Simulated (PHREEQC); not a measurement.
Part of a PHREEQC output (ion-association model, phreeqc.dat) (species under 1e-09 mol/kgw left out):

```
Initial solution 1.

-----------------------------Solution composition------------------------------

	Elements           Molality       Moles

	F                 1.390e-03   1.390e-03
	K                 2.900e-04   2.900e-04
	S(6)              4.500e-03   4.500e-03

----------------------------Description of solution----------------------------

                                       pH  =   2.150      Charge balance
                                       pe  =   4.000
    Specific Conductance (µS/cm,  20°C)  = 2753
                        Density (g/cm³)  =   1.01203
                               Volume (L)  =   0.98858
                        Activity of water  =   1.000
                 Ionic strength (mol/kgw)  =   1.146e-02
                       Mass of water (kg)  =   1.000e+00
                 Total alkalinity (eq/kg)  =  -1.010e-02
                       Temperature (°C)  =  20.00
                           Pressure (atm)  = 300.00
                  Electrical balance (eq)  =   2.553e-15
 Percent error, 100*(Cat-|An|)/(Cat+|An|)  =   0.00
                               Iterations  =   9
                                  Total H  = 1.110225e+02
                                  Total O  = 5.552422e+01

----------------------------Distribution of species----------------------------

                                               Log       Log       Log    mole V
   Species          Molality    Activity  Molality  Activity     Gamma  cm³/mol

   H+              7.775e-03   7.081e-03    -2.109    -2.150    -0.041      0.00
   H2O             5.551e+01   9.998e-01     1.744    -0.000     0.000     17.81
F             1.390e-03
   HF              1.222e-03   1.226e-03    -2.913    -2.912     0.001     12.86
   F-              1.662e-04   1.490e-04    -3.779    -3.827    -0.048     -0.52
   HF2-            6.631e-07   5.958e-07    -6.178    -6.225    -0.047     22.02
K             2.900e-04
   K+              2.864e-04   2.568e-04    -3.543    -3.590    -0.047      9.85
   KSO4-           3.564e-06   3.214e-06    -5.448    -5.493    -0.045     33.55
S(6)          4.500e-03
   SO4-2           3.394e-03   2.232e-03    -2.469    -2.651    -0.182     12.68
   HSO4-           1.102e-03   9.903e-04    -2.958    -3.004    -0.047     39.42
   KSO4-           3.564e-06   3.214e-06    -5.448    -5.493    -0.045     33.55

------------------------------Saturation indices-------------------------------

  Phase               SI** log IAP   log K(293 K, 300 atm)

  H2(g)           -12.34    -15.58   -3.24  H2
  H2O(g)           -1.54     -0.00    1.54  H2O
  O2(g)           -60.12    -63.13   -3.01  O2

**For a gas, SI = log10(fugacity). Fugacity = pressure * phi / 1 atm.
  For ideal gases, phi = 1.
```

Problem. What share of the K does its main species hold, and what mean charge does dissolved K carry?

Solution. K+ holds 99 % of the K; over all its species the charge per K is 0.98.

No solid was allowed to form. Complexes and solids missing from the database can't appear. Under pressure, the constants of complexes without a molar volume in the database are unreliable. Rows of some solids may be left out of the saturation table. The pe isn't typed and stays at its default of 4, so the indices of metals, sulfur and redox gases mean little. Solids without a molar volume get a wrong pressure term in the table.
